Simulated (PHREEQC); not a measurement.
Predominance of As at 40 °C: total As 1e-06 mol/kgw, Cl 0.00086, in an inert sodium salt; pH is set by adding NaOH or an inert acid, and the ionic strength runs from 0.10 to 0.56 mol/kgw over the map. No CO2 enters from the air. The second axis is pe, inside the stability field of water, with full redox equilibrium. The run lets Arsenolite, As_native precipitate or redissolve, and no other solid.  Each point names the form that holds most of the As.

Model: ion-association model, wateq4f.dat, run in PHREEQC.

Which form predominates at each of these points? (1) pH 5, pe 6.5 (Eh 0.40 V); (2) pH 9, pe 3.5 (Eh 0.22 V); (3) pH 13, pe 3.5 (Eh 0.22 V); (4) pH 5, pe 9.5 (Eh 0.59 V); (5) pH 1, pe 11 (Eh 0.68 V).

(1) H2AsO4-; (2) HAsO4-2; (3) AsO4-3; (4) H2AsO4-; (5) H3AsO4 (aq).

Phases and species missing from the database can't appear, and slow reactions may keep a real system off this map. Constants without temperature data keep their 25 °C values here. Bromine and chlorine redox is not in the database.
